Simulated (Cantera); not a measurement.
A freely propagating, adiabatic, planar premixed flame of 7.41 % C2H6, 18.5 % O2, 69.6 % N2, 4.44 % H2O, unburnt at 475 K and 22000 Pa; mixture-averaged transport, grid criteria slope 0.08 and curve 0.16, no radiation.

Cantera simulation using GRI-Mech 3.0 (53 species, 325 reactions); the numbers are that mechanism's predictions, not measurements. Burning velocities carry a grid error of a few per cent, more on coarse grids.

Q: Predict: laminar burning velocity; thermal thickness; peak x(CH2CO); peak x(H2O2); peak x(CH2O); peak x(CH4).

A: 
```json
{
 "laminar_burning_velocity": "74.1 cm/s",
 "thermal_thickness": "1.63 mm",
 "peak x(CH2CO)": "0.000999",
 "peak x(H2O2)": "4.97e-5",
 "peak x(CH2O)": "0.00219",
 "peak x(CH4)": "0.00537"
}
```
